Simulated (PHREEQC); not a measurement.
Make-up at 76 °C: 69 mmol/kgw KOH and 0.00032 mmol/kgw H4SiO4. Closed to the air; pH follows from the charge balance.

Equilibrium calculation in PHREEQC: ion-association model, phreeqc.dat.

Give the saturation index SI = log(IAP/K) of Quartz (SiO2), Chalcedony (SiO2), before anything precipitates. Which could form?

Quartz -5.54; Chalcedony -5.83. All of them are undersaturated. (pH 11.39.)

Away from 25 °C the constants follow the database's enthalpies or fits; those with neither stay at their 25 °C values.

A positive SI says that a solid can form, not how fast.
